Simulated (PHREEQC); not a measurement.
Predominance of Ag at 25 °C: total Ag 4e-05 mol/kgw, C(4) 0.0021, in an inert sodium salt; pH is set by adding NaOH or an inert acid, and the ionic strength runs from 0.0074 to 0.15 mol/kgw over the map. No CO2 enters from the air. The second axis is pe, inside the stability field of water, with full redox equilibrium; C(-4) is shut off. The run lets Ag2O, Ag2CO3, AgMetal precipitate or redissolve, and no other solid.  Each point names the form that holds most of the Ag.

Computed with PHREEQC (ion-association model, wateq4f.dat).

Problem. Which form predominates at each of these points? (1) pH 7, pe 2 (Eh 0.12 V); (2) pH 6, pe 13 (Eh 0.77 V); (3) pH 10, pe 3 (Eh 0.18 V); (4) pH 3, pe 14 (Eh 0.83 V).

Solution. (1) AgMetal (solid); (2) Ag+; (3) AgMetal (solid); (4) Ag+.

Phases and species missing from the database can't appear, and slow reactions may keep a real system off this map.
